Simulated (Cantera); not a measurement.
An adiabatic, constant-volume homogeneous reactor starts with C2H4 : O2 : N2 = 1 : 4 : 12.8 (molar parts), at 1048 K and 100000 Pa.

Model: GRI-Mech 3.0 (53 species, 325 reactions), integrated in Cantera. GRI-Mech 3.0 was tuned for natural gas; its chemistry of ethylene as a main component is partial and can be far from experiment.

One state of this run: T (K) = 2817; P (bar) = 2.77; x C2H4 = <1e-12; x O2 = 0.0562; x H = 0.00389; x CH2CO = <1e-12; x NO2 = 1.04e-5; x NO = 0.0183; x CO2 = 0.0769. x: mole fraction; the columns are a selection and need not sum to one.

### Question
Which value of t (s) does it belong to?
A) 7.70e-5
B) 1.00e-6
C) 0.154
D) 0.000228

### Answer
C, 0.154
